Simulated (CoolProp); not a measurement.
The fluid at 293.15 K and 0.365 MPa is throttled through a valve to 0.04 MPa with no heat exchange. The same conditions are run with several fluids, on thermodynamics alone (safety and materials aside).

Values from CoolProp's reference Helmholtz-energy equation of state of each fluid (chlorine: Thol 2021; R13: Platzer 1990; R410A: Lemmon 2003; R22: Kamei 1995; CHF3 (R23): Penoncello 2003). The equations of Platzer and Polt are older, rougher fits. Blends and air are pseudo-pure fits.

Problem. Rank chlorine, R13, R410A, R22, CHF3 (R23) by temperature change (K), highest first.

Solution. R13 (-3.9), CHF3 (R23) (-4.5), R410A (-7.3), R22 (-7.9), chlorine (-10.6)

```json
[
 {"fluid": "chlorine", "final density (kg/m³)": "1.21"},
 {"fluid": "R13", "final density (kg/m³)": "1.74"},
 {"fluid": "R410A", "final density (kg/m³)": "1.23"},
 {"fluid": "R22", "final density (kg/m³)": "1.47"},
 {"fluid": "CHF3 (R23)", "final density (kg/m³)": "1.17"}
]
```
